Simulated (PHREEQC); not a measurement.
0.014 mol of Quartz (SiO2) reacts with 1 kg of water holding 0.45 mmol/kgw CO2 at 10 °C by the database's rate law, with 23 m² per mol, salt factor 1. Oxygen is held at 0.21 atm. CO2 is held at log p = -3.4 (atm). No other solid was allowed to form.

Base run: PHREEQC, ion-association model, phreeqc.dat. Each further column changes one thing. The table gives dissolved Si (mol/kgw).

| time (s) | base | surface area ten times larger | temperature from 10 to 25 °C |
|---|---|---|---|
| 600000 | 5.74e-10 | 5.74e-9 | 3.93e-9 |
| 951000 | 9.09e-10 | 9.09e-9 | 6.22e-9 |
| 1510000 | 1.44e-9 | 1.44e-8 | 9.88e-9 |
| 3790000 | 3.62e-9 | 3.62e-8 | 2.48e-8 |
| 6000000 | 5.74e-9 | 5.73e-8 | 3.92e-8 |
| 9510000 | 9.09e-9 | 9.09e-8 | 6.22e-8 |
| 2.39e7 | 2.29e-8 | 2.28e-7 | 1.56e-7 |
| 3.79e7 | 3.62e-8 | 3.61e-7 | 2.48e-7 |
| 6.00e7 | 5.73e-8 | 5.70e-7 | 3.92e-7 |
| 9.51e7 | 9.09e-8 | 9.02e-7 | 6.20e-7 |
| 1.51e8 | 1.44e-7 | 1.43e-6 | 9.83e-7 |
| 3.79e8 | 3.61e-7 | 3.51e-6 | 2.45e-6 |
| 6.00e8 | 5.70e-7 | 5.47e-6 | 3.85e-6 |

Away from 25 °C the constants follow the database's enthalpies or fits; those with neither stay at their 25 °C values.
